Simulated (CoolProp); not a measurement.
CHF3 (R23) at 298.15 K and 8.69 MPa is throttled through a valve to 5.16 MPa with no heat exchange. Each further row changes one setting.

Values from CoolProp's reference Helmholtz-energy equation of state, Penoncello 2003.

| case | temperature change (K) | final phase | final density (kg/m³) |
|---|---|---|---|
| as stated | -4.6 | liquid | (withheld) |
| outlet pressure 1.55 MPa | (withheld) | two-phase, vapour fraction 0.380 | 163 |
| outlet pressure 6.71 MPa | (withheld) | liquid | (withheld) |

Fill in the missing entries.


- as stated, final density (kg/m³): 883
- outlet pressure 1.55 MPa, temperature change (K): -41.6
- outlet pressure 6.71 MPa, temperature change (K): -2.2
- outlet pressure 6.71 MPa, final density (kg/m³): 914
